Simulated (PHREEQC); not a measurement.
Part of a PHREEQC output (ion-association model, phreeqc.dat) (species under 1e-09 mol/kgw left out):

```
Initial solution 1.

-----------------------------Solution composition------------------------------

	Elements           Molality       Moles

	Ca                4.750e-03   4.750e-03
	F                 1.400e-04   1.400e-04
	Mg                3.100e-03   3.100e-03
	Na                1.400e-04   1.400e-04
	S(6)              7.850e-03   7.850e-03

----------------------------Description of solution----------------------------

                                       pH  =   7.071      Charge balance
                                       pe  =   4.000
    Specific Conductance (µS/cm,  20°C)  = 1173
                        Density (g/cm³)  =   0.99924
                               Volume (L)  =   1.00178
                        Activity of water  =   1.000
                 Ionic strength (mol/kgw)  =   2.345e-02
                       Mass of water (kg)  =   1.000e+00
                 Total alkalinity (eq/kg)  =   2.380e-17
                       Temperature (°C)  =  20.00
                  Electrical balance (eq)  =   6.211e-13
 Percent error, 100*(Cat-|An|)/(Cat+|An|)  =   0.00
                               Iterations  =   4
                                  Total H  = 1.110124e+02
                                  Total O  = 5.553762e+01

----------------------------Distribution of species----------------------------

                                               Log       Log       Log    mole V
   Species          Molality    Activity  Molality  Activity     Gamma  cm³/mol

   H+              9.610e-08   8.499e-08    -7.017    -7.071    -0.053      0.00
   OH-             9.372e-08   8.053e-08    -7.028    -7.094    -0.066     -4.20
   H2O             5.551e+01   9.998e-01     1.744    -0.000     0.000     18.05
Ca            4.750e-03
   Ca+2            3.600e-03   2.053e-03    -2.444    -2.688    -0.244    -17.86
   CaSO4           1.150e-03   1.156e-03    -2.939    -2.937     0.002      7.30
   CaOH+           4.641e-09   4.009e-09    -8.333    -8.397    -0.064     (0)
F             1.400e-04
   F-              1.300e-04   1.117e-04    -3.886    -3.952    -0.066     -1.28
   MgF+            1.001e-05   8.652e-06    -5.000    -5.063    -0.063    -10.48
   HF              1.295e-08   1.302e-08    -7.888    -7.885     0.002     12.26
   NaF             7.630e-09   7.671e-09    -8.117    -8.115     0.002      7.06
Mg            3.100e-03
   Mg+2            2.225e-03   1.286e-03    -2.653    -2.891    -0.238    -21.30
   MgSO4           8.653e-04   8.700e-04    -3.063    -3.060     0.002      5.63
   MgF+            1.001e-05   8.652e-06    -5.000    -5.063    -0.063    -10.48
   MgOH+           3.969e-08   3.469e-08    -7.401    -7.460    -0.058     (0)
Na            1.400e-04
   Na+             1.378e-04   1.194e-04    -3.861    -3.923    -0.062     -1.59
   NaSO4-          2.193e-06   1.906e-06    -5.659    -5.720    -0.061     14.91
   NaF             7.630e-09   7.671e-09    -8.117    -8.115     0.002      7.06
S(6)          7.850e-03
   SO4-2           5.832e-03   3.290e-03    -2.234    -2.483    -0.249     14.24
   CaSO4           1.150e-03   1.156e-03    -2.939    -2.937     0.002      7.30
   MgSO4           8.653e-04   8.700e-04    -3.063    -3.060     0.002      5.63
   NaSO4-          2.193e-06   1.906e-06    -5.659    -5.720    -0.061     14.91
   HSO4-           2.829e-08   2.443e-08    -7.548    -7.612    -0.064     40.02

------------------------------Saturation indices-------------------------------

  Phase               SI** log IAP   log K(293 K,   1 atm)

  Fluorite          0.07    -10.59  -10.66  CaF2
  Gypsum           -0.59     -5.17   -4.58  CaSO4:2H2O
  H2(g)           -22.18    -25.27   -3.09  H2
  H2O(g)           -1.63     -0.00    1.63  H2O
  O2(g)           -40.63    -43.48   -2.85  O2

**For a gas, SI = log10(fugacity). Fugacity = pressure * phi / 1 atm.
  For ideal gases, phi = 1.
```

**Question.** What share of the Ca does its main species hold, and what mean charge does dissolved Ca carry?

**Answer.** Ca+2 holds 76 % of the Ca; over all its species the charge per Ca is 1.52.

Precipitation was switched off in this run. Examples of supersaturated solids here: Fluorite. Others may be too. Species that the database lacks are ignored. Rows of some solids may be left out of the saturation table. The pe isn't typed and stays at its default of 4, so the indices of metals, sulfur and redox gases mean little.
